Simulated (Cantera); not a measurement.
A Cantera script and what it prints.

```python
import numpy as np
import cantera as ct

gas_names = """
    C CCL CCL2 CCL3 CCL4 CH CHCL CHCL3 CH2 CH2CL2 CH3 CH3CL CH4 C2 C2CL2 C2CL4 C2CL6 C2H C2HCL
    C2H2,acetylene C2H2,vinylidene C2H3,vinyl C2H4 C2H5 C2H6 C3 C3H3,propargyl C3H4,allene C3H4,propyne
    C3H4,cyclo- C3H5,allyl C3H6,propylene C3H6,cyclo- C3H7,n-propyl C3H7,i-propyl C3H8 C4 C4H2
    C4H4,1,3-cyclo- C4H6,butadiene C4H6,2-butyne C4H6,cyclo- C4H8,1-butene C4H8,cis2-buten
    C4H8,tr2-butene C4H8,isobutene C4H8,cyclo- C4H9,n-butyl C4H9,i-butyl C4H9,s-butyl C4H9,t-butyl
    C4H10,isobutane C4H10,n-butane C5 C5H6,1,3cyclo- C5H8,cyclo- C5H10,1-pentene C5H10,cyclo-
    C5H11,pentyl C5H11,t-pentyl C5H12,n-pentane C5H12,i-pentane CH3C(CH3)2CH3 C6H2 C6H5,phenyl C6H6
    C6H10,cyclo- C6H12,1-hexene C6H12,cyclo- C6H13,n-hexyl C7H7,benzyl C7H8 C7H14,1-heptene
    C7H15,n-heptyl C7H16,n-heptane C8H8,styrene C8H10,ethylbenz C8H16,1-octene C8H17,n-octyl
    C8H18,isooctane C8H18,n-octane C9H19,n-nonyl C10H8,naphthale C10H21,n-decyl C12H9,o-bipheny
    C12H10,bipheny CL CL2 H HCL H2 Si SiC SiC2 SiC4H12 SiCL SiCL2 SiCL3 SiCL4 SiH SiHCL3 SiH2 SiH2CL2
    SiH3 SiH3CL SiH4 Si2 Si2C Si3
""".split()
cond_names = """
    C(gr) C6H6(L) C7H8(L) C8H18(L),n-octa Si(cr) Si(L) SiC(b)
""".split()


def load(file, names, dense=False):
    # The tables refer to 1 bar. Condensed volumes are neglected.
    table = {s.name: s for s in ct.Species.list_from_file(file)}
    out = []
    for n in names:
        d = dict(table[n].input_data)
        d["thermo"] = dict(d["thermo"], **{"reference-pressure": 1e5})
        if dense:
            d["equation-of-state"] = {"model": "constant-volume", "density": "1e6 g/cm^3"}
        out.append(ct.Species.from_dict(d))
    return out


gas = ct.Solution(thermo="ideal-gas", species=load("nasa_gas.yaml", gas_names))
cond = {s.name: ct.Solution(thermo="fixed-stoichiometry", species=[s], name=s.name)
        for s in load("nasa_condensed.yaml", cond_names, dense=True)}
atoms = {
    'CH3SiCl3': {'C': 1, 'H': 3, 'Si': 1, 'CL': 3},
    'C2H4': {'C': 2, 'H': 4},
    'H2': {'H': 2},
}
top_T = {'C(gr)': 4500, 'SiC(b)': 3050}  # K; cautious upper limits of use, not melting points


def equilibrate(T, P, feed):
    n = {}
    for name, mol in feed.items():
        for a, k in atoms[name].items():
            n[a] = n.get(a, 0.0) + k * mol
    gas.TPX = T, P, n
    mass = sum(n.values()) * gas.mean_molecular_weight
    gas.equilibrate("TP")
    valid = [c for c in cond.values() if c.min_temp <= T <= top_T.get(c.name, c.max_temp)]
    mix = ct.Mixture([(gas, mass / gas.mean_molecular_weight)] + [(c, 0.0) for c in valid])
    mix.T, mix.P = T, P
    mix.equilibrate("TP", solver="vcs", rtol=1e-11, max_steps=5000)
    return mix


results = []
T = 1950  # K
P = 790  # Pa
for m in [11, 17, 26, 40, 61, 94, 140, 220, 340, 520, 800, 1200]:
    feed = {'CH3SiCl3': 1, 'C2H4': 0.14, 'H2': m}  # mol
    mix = equilibrate(T, P, feed)
    results.append((T, P, feed, dict(zip(mix.species_names, mix.species_moles))))

top = {s: max(r[3][s] / sum(r[3][g] for g in gas_names) for r in results) for s in gas_names}
cols = sorted((s for s in top if top[s] > 0.001), key=lambda s: -top[s])[:7]
seen = [c for c in cond_names if any(r[3].get(c, 0) > 1e-12 for r in results)]
print("log10 of partial pressures in bar; condensed amounts in mol")
print(f"{'n(H2)':>10s}" + "".join(f"{s[:9]:>10s}" for s in cols + seen))
for T, P, feed, n in results:
    ng = sum(n[g] for g in gas_names)
    print(f"{feed['H2']:10.4g}" + "".join(f"{np.log10(max(n[s] / ng * P / 1e5, 1e-99)):10.3f}" for s in cols)
          + "".join(f"{n.get(c, 0):10.4g}" for c in seen))
```

Output:

```
log10 of partial pressures in bar; condensed amounts in mol
     n(H2)        H2       HCL         H     SiCL2        CL     C(gr)    SiC(b)
        11    -2.207    -2.812    -4.044    -4.355    -4.774     0.352    0.9154
        17    -2.176    -2.956    -4.029    -4.674    -4.934    0.3204    0.9404
        26    -2.155    -3.110    -4.018    -5.004    -5.099    0.2941    0.9568
        40    -2.139    -3.276    -4.010    -5.351    -5.272    0.2685     0.967
        61    -2.129    -3.445    -4.005    -5.700    -5.447    0.2404    0.9719
        94    -2.122    -3.624    -4.002    -6.064    -5.629    0.2037    0.9722
       140    -2.117    -3.791    -3.999    -6.402    -5.798    0.1569    0.9683
       220    -2.114    -3.983    -3.998    -6.789    -5.992   0.07894     0.958
       340    -2.112    -4.169    -3.997    -7.144    -6.179         0    0.9376
       520    -2.111    -4.352    -3.996    -7.444    -6.363         0    0.8938
       800    -2.110    -4.538    -3.996    -7.761    -6.549         0    0.8187
      1200    -2.109    -4.713    -3.995    -8.072    -6.725         0    0.7049
```

Cantera equilibrium calculation (NASA polynomials, part measured and part estimated; ideal gas, pure solids and liquids). The feed counts by its element totals alone. The tables' values for SiCl, SiCl3 are old estimates; treat these amounts as uncertain.
